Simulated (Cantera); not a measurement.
What does this Cantera script print?

```python
import numpy as np
import cantera as ct

gas_names = """
    C CF CF2 CF3 CF4 CH CHF3 CH2 CH2F2 CH3 CH3F CH4 C2 C2F2 C2F4 C2H C2HF C2H2,acetylene C2H2,vinylidene
    C2H3,vinyl C2H4 C2H5 C2H6 C3 C3H3,propargyl C3H4,allene C3H4,propyne C3H4,cyclo- C3H5,allyl
    C3H6,propylene C3H6,cyclo- C3H7,n-propyl C3H7,i-propyl C3H8 C4 C4H2 C4H4,1,3-cyclo- C4H6,butadiene
    C4H6,2-butyne C4H6,cyclo- C4H8,1-butene C4H8,cis2-buten C4H8,tr2-butene C4H8,isobutene C4H8,cyclo-
    C4H9,n-butyl C4H9,i-butyl C4H9,s-butyl C4H9,t-butyl C4H10,isobutane C4H10,n-butane C5 C5H6,1,3cyclo-
    C5H8,cyclo- C5H10,1-pentene C5H10,cyclo- C5H11,pentyl C5H11,t-pentyl C5H12,n-pentane C5H12,i-pentane
    CH3C(CH3)2CH3 C6H2 C6H5,phenyl C6H6 C6H10,cyclo- C6H12,1-hexene C6H12,cyclo- C6H13,n-hexyl
    C7H7,benzyl C7H8 C7H14,1-heptene C7H15,n-heptyl C7H16,n-heptane C8H8,styrene C8H10,ethylbenz
    C8H16,1-octene C8H17,n-octyl C8H18,isooctane C8H18,n-octane C9H19,n-nonyl C10H8,naphthale
    C10H21,n-decyl C12H9,o-bipheny C12H10,bipheny F F2 H HF H2 H2F2 H3F3 H4F4 H5F5 H6F6 H7F7 Si SiC SiC2
    SiC4H12 SiF SiF2 SiF3 SiF4 SiH SiHF3 SiH2 SiH2F2 SiH3 SiH3F SiH4 Si2 Si2C Si3
""".split()
cond_names = """
    C(gr) C6H6(L) C7H8(L) C8H18(L),n-octa Si(cr) Si(L) SiC(b)
""".split()


def load(file, names, dense=False):
    # The tables refer to 1 bar. Condensed volumes are neglected.
    table = {s.name: s for s in ct.Species.list_from_file(file)}
    out = []
    for n in names:
        d = dict(table[n].input_data)
        d["thermo"] = dict(d["thermo"], **{"reference-pressure": 1e5})
        if dense:
            d["equation-of-state"] = {"model": "constant-volume", "density": "1e6 g/cm^3"}
        out.append(ct.Species.from_dict(d))
    return out


gas = ct.Solution(thermo="ideal-gas", species=load("nasa_gas.yaml", gas_names))
cond = {s.name: ct.Solution(thermo="fixed-stoichiometry", species=[s], name=s.name)
        for s in load("nasa_condensed.yaml", cond_names, dense=True)}
atoms = {
    'SiF4': {'Si': 1, 'F': 4},
    'C2H2': {'C': 2, 'H': 2},
    'H2': {'H': 2},
}
top_T = {'C(gr)': 4500, 'SiC(b)': 3050}  # K; cautious upper limits of use, not melting points


def equilibrate(T, P, feed):
    n = {}
    for name, mol in feed.items():
        for a, k in atoms[name].items():
            n[a] = n.get(a, 0.0) + k * mol
    gas.TPX = T, P, n
    mass = sum(n.values()) * gas.mean_molecular_weight
    gas.equilibrate("TP")
    valid = [c for c in cond.values() if c.min_temp <= T <= top_T.get(c.name, c.max_temp)]
    mix = ct.Mixture([(gas, mass / gas.mean_molecular_weight)] + [(c, 0.0) for c in valid])
    mix.T, mix.P = T, P
    mix.equilibrate("TP", solver="vcs", rtol=1e-11, max_steps=5000)
    return mix


results = []
feed = {'SiF4': 1, 'C2H2': 0.037, 'H2': 4.1}  # mol
T = 1000  # K
for P in [100, 320, 1000, 3200, 10000, 32000, 100000]:
    mix = equilibrate(T, P, feed)
    results.append((T, P, feed, dict(zip(mix.species_names, mix.species_moles))))
    x = sorted(zip(gas.X, gas.species_names), reverse=True)
    print(f"T = {T:g} K  P = {P:g} Pa  gas = {mix.phase_moles(0):.4g} mol")
    print("   x: " + "  ".join(f"{s} {v:.3e}" for v, s in x if v > 1e-06))
    print("   condensed (mol): " + ("  ".join(f"{mix.phase(i).name} {mix.phase_moles(i):.4g}"
          for i in range(1, mix.n_phases) if mix.phase_moles(i) > 1e-12) or "none"))
```

It prints:

```
T = 1000 K  P = 100 Pa  gas = 5.137 mol
   x: H2 8.046e-01  SiF4 1.940e-01  HF 6.421e-04  SiHF3 5.250e-04  SiF3 1.153e-04  CH4 6.182e-05
   condensed (mol): C(gr) 0.07368
T = 1000 K  P = 320 Pa  gas = 5.136 mol
   x: H2 8.045e-01  SiF4 1.941e-01  HF 6.161e-04  SiHF3 5.472e-04  CH4 1.978e-04  SiF3 6.716e-05
   condensed (mol): C(gr) 0.07298
T = 1000 K  P = 1000 Pa  gas = 5.134 mol
   x: H2 8.040e-01  SiF4 1.942e-01  CH4 6.172e-04  HF 6.013e-04  SiHF3 5.606e-04  SiF3 3.893e-05
   condensed (mol): C(gr) 0.07083
T = 1000 K  P = 3200 Pa  gas = 5.127 mol
   x: H2 8.024e-01  SiF4 1.945e-01  CH4 1.967e-03  HF 5.925e-04  SiHF3 5.686e-04  SiF3 2.210e-05
   condensed (mol): C(gr) 0.06391
T = 1000 K  P = 10000 Pa  gas = 5.106 mol
   x: H2 7.975e-01  SiF4 1.953e-01  CH4 6.073e-03  HF 5.871e-04  SiHF3 5.727e-04  SiF3 1.263e-05
   condensed (mol): C(gr) 0.04299
T = 1000 K  P = 32000 Pa  gas = 5.063 mol
   x: H2 7.873e-01  SiF4 1.969e-01  CH4 1.462e-02  HF 5.830e-04  SiHF3 5.741e-04  SiF3 7.123e-06
   condensed (mol): none
T = 1000 K  P = 100000 Pa  gas = 5.063 mol
   x: H2 7.873e-01  SiF4 1.969e-01  CH4 1.462e-02  HF 5.815e-04  SiHF3 5.757e-04  SiF3 4.040e-06
   condensed (mol): none
```

Equilibrium computed with Cantera from the NASA thermochemical tables; the gas is ideal and each condensed phase is pure. The tables' values for SiF3 are old estimates; treat these amounts as uncertain.
